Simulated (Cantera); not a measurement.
What does this Cantera script print?

```python
import numpy as np
import cantera as ct

gas = ct.Solution("gri30.yaml")
gas.TPX = 425, 290000, {'C2H6': 1, 'O2': 2.5, 'N2': 9.4}
inlet = ct.Reservoir(gas, clone=True)
gas.equilibrate("HP")  # start burning
reactor = ct.IdealGasConstPressureReactor(gas, energy="on", clone=False)
exhaust = ct.Reservoir(gas, clone=True)
tau = [0.4, 0.12, 0.036, 0.011, 0.0032, 0.00094, 0.00028, 8.3e-05, 2.5e-05, 7.4e-06][0]
for a, b in ((inlet, reactor), (reactor, exhaust)):
    ct.MassFlowController(a, b, mdot=lambda t: reactor.mass / tau)
net = ct.ReactorNet([reactor])
show = ['C2H6', 'O2', 'HO2', 'HCN', 'O', 'HCO', 'NO2']

rows = []
print(f"{'tau/s':>10s}{'T/K':>9s}" + "".join(f"{s:>11s}" for s in show))
for tau in [0.4, 0.12, 0.036, 0.011, 0.0032, 0.00094, 0.00028, 8.3e-05, 2.5e-05, 7.4e-06]:
    net.initial_time = 0.0
    net.advance(30 * tau)
    before = gas.X
    net.advance(40 * tau)
    drift = np.max(np.abs(gas.X - before) / (gas.X + 1e-9))
    rows.append([gas.T, *gas[show].X, drift])
    print(f"{tau:10.3e}{gas.T:9.1f}" + "".join(f"{x:11.3e}" for x in gas[show].X))
```

Output:

```
     tau/s      T/K       C2H6         O2        HO2        HCN          O        HCO        NO2
 4.000e-01   2123.4  9.860e-08  1.707e-05  5.350e-09  2.435e-06  2.162e-06  4.881e-08  6.120e-10
 1.200e-01   2121.6  3.098e-07  4.300e-05  1.371e-08  7.351e-06  3.378e-06  6.969e-08  1.017e-09
 3.600e-02   2118.6  9.408e-07  1.057e-04  3.822e-08  1.899e-05  6.099e-06  1.203e-07  1.630e-09
 1.100e-02   2113.3  2.689e-06  2.460e-04  1.078e-07  4.152e-05  1.240e-05  2.496e-07  2.493e-09
 3.200e-03   2103.8  7.811e-06  5.882e-04  3.170e-07  8.461e-05  2.692e-05  6.208e-07  3.732e-09
 9.400e-04   2087.6  2.331e-05  1.479e-03  9.468e-07  1.525e-04  5.378e-05  1.683e-06  5.328e-09
 2.800e-04   2052.8  7.787e-05  4.111e-03  3.222e-06  1.913e-04  9.808e-05  4.750e-06  7.093e-09
 8.300e-05    425.0  7.752e-02  1.938e-01 -3.269e-18 -8.345e-19 -6.414e-30  2.166e-37 -3.538e-19
 2.500e-05    425.0  7.752e-02  1.938e-01 -1.346e-21 -3.435e-22  2.632e-32 -5.330e-40 -1.456e-22
 7.400e-06    425.0  7.752e-02  1.938e-01 -8.500e-23 -2.170e-23  9.271e-34 -3.367e-41 -9.198e-24
```

Computed with Cantera and GRI-Mech 3.0 (53 species, 325 reactions).
